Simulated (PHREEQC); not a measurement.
PHREEQC input (ion-association model, wateq4f.dat):

```
SOLUTION 1
  temp 25
  units mg/L
  pH 3.57
  pe 11.3
  Na 22.7
  K 0.852
  Ca 62.9
  Mg 47
  Cl 44
  S(6) 382 as SO4
  Zn 2.64
  Fe(3) 14.2
  Al 4.42
END
```

Output:

```
Initial solution 1.

-----------------------------Solution composition------------------------------

	Elements           Molality       Moles

	Al                1.639e-04   1.639e-04
	Ca                1.570e-03   1.570e-03
	Cl                1.242e-03   1.242e-03
	Fe(3)             2.544e-04   2.544e-04
	K                 2.180e-05   2.180e-05
	Mg                1.934e-03   1.934e-03
	Na                9.880e-04   9.880e-04
	S(6)              3.979e-03   3.979e-03
	Zn                4.041e-05   4.041e-05

----------------------------Description of solution----------------------------

                                       pH  =   3.570
                                       pe  =  11.300
                        Activity of water  =   1.000
                 Ionic strength (mol/kgw)  =   1.344e-02
                       Mass of water (kg)  =   1.000e+00
                 Total alkalinity (eq/kg)  =  -5.908e-04
                       Temperature (°C)  =  25.00
                  Electrical balance (eq)  =   2.373e-04
 Percent error, 100*(Cat-|An|)/(Cat+|An|)  =   1.60
                               Iterations  =   8
                                  Total H  = 1.110131e+02
                                  Total O  = 5.552240e+01

----------------------------Distribution of species----------------------------

                                               Log       Log       Log    mole V
   Species          Molality    Activity  Molality  Activity     Gamma  cm³/mol

   H+              2.979e-04   2.692e-04    -3.526    -3.570    -0.044      0.00
   OH-             4.193e-11   3.719e-11   -10.377   -10.430    -0.052     (0)
   H2O             5.551e+01   9.998e-01     1.744    -0.000     0.000     18.07
Al            1.639e-04
   AlSO4+          1.138e-04   1.013e-04    -3.944    -3.994    -0.050     (0)
   Al+3            4.232e-05   1.699e-05    -4.373    -4.770    -0.396     (0)
   Al(SO4)2-       6.785e-06   6.041e-06    -5.168    -5.219    -0.050     (0)
   AlOH+2          9.849e-07   6.270e-07    -6.007    -6.203    -0.196     (0)
   Al(OH)2+        2.044e-08   1.825e-08    -7.690    -7.739    -0.049     (0)
   AlHSO4+2        3.865e-09   2.418e-09    -8.413    -8.617    -0.204     (0)
   Al(OH)3         9.960e-12   9.991e-12   -11.002   -11.000     0.001     (0)
   Al(OH)4-        7.857e-14   6.995e-14   -13.105   -13.155    -0.050     (0)
Ca            1.570e-03
   Ca+2            1.267e-03   8.062e-04    -2.897    -3.094    -0.196     (0)
   CaSO4           3.024e-04   3.033e-04    -3.519    -3.518     0.001     (0)
   CaHSO4+         5.377e-07   4.782e-07    -6.269    -6.320    -0.051     (0)
   CaOH+           5.553e-13   4.970e-13   -12.256   -12.304    -0.048     (0)
Cl            1.242e-03
   Cl-             1.242e-03   1.102e-03    -2.906    -2.958    -0.052     (0)
   FeCl+2          1.362e-07   8.618e-08    -6.866    -7.065    -0.199     (0)
   ZnCl+           6.699e-08   5.953e-08    -7.174    -7.225    -0.051     (0)
   FeCl2+          4.768e-10   4.240e-10    -9.322    -9.373    -0.051     (0)
   ZnCl2           6.845e-11   6.866e-11   -10.165   -10.163     0.001     (0)
   ZnOHCl          2.712e-12   2.720e-12   -11.567   -11.565     0.001     (0)
   ZnCl3-          9.551e-14   8.486e-14   -13.020   -13.071    -0.051     (0)
   FeCl3           4.657e-14   4.671e-14   -13.332   -13.331     0.001     (0)
   ZnCl4-2         7.403e-17   4.685e-17   -16.131   -16.329    -0.199     (0)
Fe(3)         2.544e-04
   FeOH+2          9.818e-05   6.213e-05    -4.008    -4.207    -0.199     (0)
   Fe(OH)2+        8.557e-05   7.643e-05    -4.068    -4.117    -0.049     (0)
   FeSO4+          6.005e-05   5.356e-05    -4.221    -4.271    -0.050     (0)
   Fe+3            6.452e-06   2.591e-06    -5.190    -5.587    -0.396     (0)
   Fe(SO4)2-       2.484e-06   2.209e-06    -5.605    -5.656    -0.051     (0)
   Fe2(OH)2+4      6.785e-07   1.039e-07    -6.168    -6.983    -0.815     (0)
   FeCl+2          1.362e-07   8.618e-08    -6.866    -7.065    -0.199     (0)
   FeHSO4+2        6.171e-08   3.860e-08    -7.210    -7.413    -0.204     (0)
   Fe(OH)3         3.646e-08   3.658e-08    -7.438    -7.437     0.001     (0)
   Fe3(OH)4+5      3.113e-08   1.659e-09    -7.507    -8.780    -1.273     (0)
   FeCl2+          4.768e-10   4.240e-10    -9.322    -9.373    -0.051     (0)
   Fe(OH)4-        1.387e-13   1.239e-13   -12.858   -12.907    -0.049     (0)
   FeCl3           4.657e-14   4.671e-14   -13.332   -13.331     0.001     (0)
H(0)          2.569e-33
   H2              1.284e-33   1.288e-33   -32.891   -32.890     0.001     (0)
K             2.180e-05
   K+              2.152e-05   1.909e-05    -4.667    -4.719    -0.052     (0)
   KSO4-           2.832e-07   2.529e-07    -6.548    -6.597    -0.049     (0)
Mg            1.934e-03
   Mg+2            1.508e-03   9.673e-04    -2.822    -3.014    -0.193     (0)
   MgSO4           4.262e-04   4.276e-04    -3.370    -3.369     0.001     (0)
   MgOH+           1.455e-11   1.305e-11   -10.837   -10.885    -0.047     (0)
Na            9.880e-04
   Na+             9.787e-04   8.717e-04    -3.009    -3.060    -0.050     (0)
   NaSO4-          9.222e-06   8.238e-06    -5.035    -5.084    -0.049     (0)
O(0)          5.007e-27
   O2              2.503e-27   2.511e-27   -26.601   -26.600     0.001     (0)
S(6)          3.979e-03
   SO4-2           2.983e-03   1.886e-03    -2.525    -2.725    -0.199     (0)
   MgSO4           4.262e-04   4.276e-04    -3.370    -3.369     0.001     (0)
   CaSO4           3.024e-04   3.033e-04    -3.519    -3.518     0.001     (0)
   AlSO4+          1.138e-04   1.013e-04    -3.944    -3.994    -0.050     (0)
   FeSO4+          6.005e-05   5.356e-05    -4.221    -4.271    -0.050     (0)
   HSO4-           5.542e-05   4.934e-05    -4.256    -4.307    -0.050     (0)
   NaSO4-          9.222e-06   8.238e-06    -5.035    -5.084    -0.049     (0)
   ZnSO4           8.847e-06   8.874e-06    -5.053    -5.052     0.001     (0)
   Al(SO4)2-       6.785e-06   6.041e-06    -5.168    -5.219    -0.050     (0)
   Fe(SO4)2-       2.484e-06   2.209e-06    -5.605    -5.656    -0.051     (0)
   CaHSO4+         5.377e-07   4.782e-07    -6.269    -6.320    -0.051     (0)
   KSO4-           2.832e-07   2.529e-07    -6.548    -6.597    -0.049     (0)
   Zn(SO4)2-2      2.174e-07   1.360e-07    -6.663    -6.866    -0.204     (0)
   FeHSO4+2        6.171e-08   3.860e-08    -7.210    -7.413    -0.204     (0)
   AlHSO4+2        3.865e-09   2.418e-09    -8.413    -8.617    -0.204     (0)
Zn            4.041e-05
   Zn+2            3.128e-05   2.008e-05    -4.505    -4.697    -0.193     (0)
   ZnSO4           8.847e-06   8.874e-06    -5.053    -5.052     0.001     (0)
   Zn(SO4)2-2      2.174e-07   1.360e-07    -6.663    -6.866    -0.204     (0)
   ZnCl+           6.699e-08   5.953e-08    -7.174    -7.225    -0.051     (0)
   ZnOH+           9.195e-11   8.178e-11   -10.036   -10.087    -0.051     (0)
   ZnCl2           6.845e-11   6.866e-11   -10.165   -10.163     0.001     (0)
   ZnOHCl          2.712e-12   2.720e-12   -11.567   -11.565     0.001     (0)
   ZnCl3-          9.551e-14   8.486e-14   -13.020   -13.071    -0.051     (0)
   Zn(OH)2         3.477e-15   3.488e-15   -14.459   -14.457     0.001     (0)
   ZnCl4-2         7.403e-17   4.685e-17   -16.131   -16.329    -0.199     (0)
   Zn(OH)3-        4.607e-23   4.097e-23   -22.337   -22.388    -0.051     (0)
   Zn(OH)4-2       3.856e-32   2.412e-32   -31.414   -31.618    -0.204     (0)

------------------------------Saturation indices-------------------------------

  Phase               SI** log IAP   log K(298 K,   1 atm)

  Al(OH)3(a)       -4.86      5.94   10.80  Al(OH)3
  AlumK            -9.77    -14.94   -5.17  KAl(SO4)2:12H2O
  Alunite          -1.66     -3.06   -1.40  KAl3(SO4)2(OH)6
  Basaluminite     -8.80     13.90   22.70  Al4(OH)10SO4
  Bianchite        -5.66     -7.42   -1.76  ZnSO4:6H2O
  Boehmite         -2.64      5.94    8.58  AlOOH
  Brucite         -12.71      4.13   16.84  Mg(OH)2
  Diaspore         -0.94      5.94    6.88  AlOOH
  Epsomite         -3.60     -5.74   -2.14  MgSO4:7H2O
  Fe(OH)2.7Cl.3     6.20      3.16   -3.04  Fe(OH)2.7Cl0.3
  Fe(OH)3(a)        0.23      5.12    4.89  Fe(OH)3
  Gibbsite         -2.17      5.94    8.11  Al(OH)3
  Goethite          6.12      5.12   -1.00  FeOOH
  Goslarite        -5.46     -7.42   -1.96  ZnSO4:7H2O
  Gypsum           -1.24     -5.82   -4.58  CaSO4:2H2O
  H2(g)           -29.74    -32.89   -3.15  H2
  H2O(g)           -1.51     -0.00    1.51  H2O
  Halite           -7.60     -6.02    1.58  NaCl
  Hematite         14.25     10.25   -4.01  Fe2O3
  Jarosite(ss)      4.60     -5.23   -9.83  (K0.77Na0.03H0.2)Fe3(SO4)2(OH)6
  Jarosite-K        3.70     -5.51   -9.21  KFe3(SO4)2(OH)6
  Jarosite-Na       1.43     -3.85   -5.28  NaFe3(SO4)2(OH)6
  JarositeH         1.03     -4.36   -5.39  (H3O)Fe3(SO4)2(OH)6
  Jurbanite        -0.69     -3.92   -3.23  AlOHSO4
  Maghemite         3.86     10.25    6.39  Fe2O3
  Mirabilite       -7.73     -8.84   -1.11  Na2SO4:10H2O
  O2(g)           -23.71    -26.60   -2.89  O2
  Portlandite     -18.75      4.05   22.80  Ca(OH)2
  Thenardite       -8.66     -8.84   -0.18  Na2SO4
  Zincite(c)       -8.70      2.44   11.14  ZnO
  Zincosite       -10.43     -7.42    3.01  ZnSO4
  Zn(OH)2-a       -10.01      2.44   12.45  Zn(OH)2
  Zn(OH)2-b        -9.31      2.44   11.75  Zn(OH)2
  Zn(OH)2-c        -9.76      2.44   12.20  Zn(OH)2
  Zn(OH)2-e        -9.06      2.44   11.50  Zn(OH)2
  Zn(OH)2-g        -9.27      2.44   11.71  Zn(OH)2
  Zn2(OH)2SO4     -12.48     -4.98    7.50  Zn2(OH)2SO4
  Zn2(OH)3Cl      -16.84     -1.64   15.20  Zn2(OH)3Cl
  Zn3O(SO4)2      -31.42    -12.40   19.02  ZnO:2ZnSO4
  Zn4(OH)6SO4     -28.49     -0.09   28.40  Zn4(OH)6SO4
  Zn5(OH)8Cl2     -39.34     -0.84   38.50  Zn5(OH)8Cl2
  ZnCl2           -17.64    -10.61    7.03  ZnCl2
  ZnMetal         -53.05    -27.30   25.76  Zn
  ZnO(a)           -8.87      2.44   11.31  ZnO
  ZnSO4:H2O        -6.85     -7.42   -0.57  ZnSO4:H2O

**For a gas, SI = log10(fugacity). Fugacity = pressure * phi / 1 atm.
  For ideal gases, phi = 1.
```

Precipitation was switched off in this run. Saturation is exceeded, for instance for Jarosite-K, Jarosite-Na; the values hold only as long as no solid forms. Rows of some solids may be left out of the saturation table.
